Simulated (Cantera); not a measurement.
Feed: 1 mol SiF4, 48 mol H2, 0.65 mol C3H8.

Method: chemical equilibrium by Gibbs-energy minimisation in Cantera with the NASA 1993 tables (ideal gas, pure condensed phases). Candidate condensed phases: C, C6H6, C7H8, C8H18, Si, SiC; 113 gas species. The tables' values for SiF2, SiF3 are old estimates. Equilibrium is a limit: real reactors are often held back by kinetics, nucleation or transport.

Stable condensed phases, one row left out:

```
T in K \ P in Pa
            100    240    560   1300   3200   7500  18000  42000 100000
   2150       A      A      B      B      B      B      B      B      B
   2125       A      A      B      B      B      B      B      B      B
   2100       A      A      B      B      B      B      B      B      B
   2050       A      B      B      B      B      B      B      B      B
   2025       B      B      B      B      B      B      B      B      B
   2000       B      B      B      B      B      B      B      B      B
   1975       B      B      B      B      B      B      B      B      B
   1950       B      B      B      B      B      B      B      B      B
   1925       B      B      B      B      B      B      B      B      B
   1900       B      B      B      B      B      B      B      B      B
   1875       B      B      B      B      B      B      B      B      B
```

A: C; B: C + SiC.

### Question
Give the row for 2075 K.

### Answer
100: C; 240: C + SiC; 560: C + SiC; 1300: C + SiC; 3200: C + SiC; 7500: C + SiC; 18000: C + SiC; 42000: C + SiC; 100000: C + SiC.
